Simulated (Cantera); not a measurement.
Input: 1 mol CO, 0.75 mol NH₃, held at 2150 K and 13.3 mbar.

These are equilibrium values from Cantera (NASA tables, ideal gas, pure condensed phases), not measurements of a reactor. Candidate condensed phases: C, C₆H₆, C₇H₈, C₈H₁₈, H₂O; 136 gas species. Rates play no part.

Base state: H₂ 0.433, CO 0.395, N₂ 0.148, H 0.0240, HCN 3.31e-5, H₂O 3.00e-5 (mole fractions); condensed: gas only.

Problem. What changes in the equilibrium state with this change: temperature from 2150 K to 2000 K?

Solution. 
```tsv
species	before	after
H₂	0.433	0.443
CO	0.395	0.398
N₂	0.148	0.149
H	0.0240	0.00938
HCN	3.31e-5	3.44e-5
H₂O	3.00e-5	3.04e-5
```
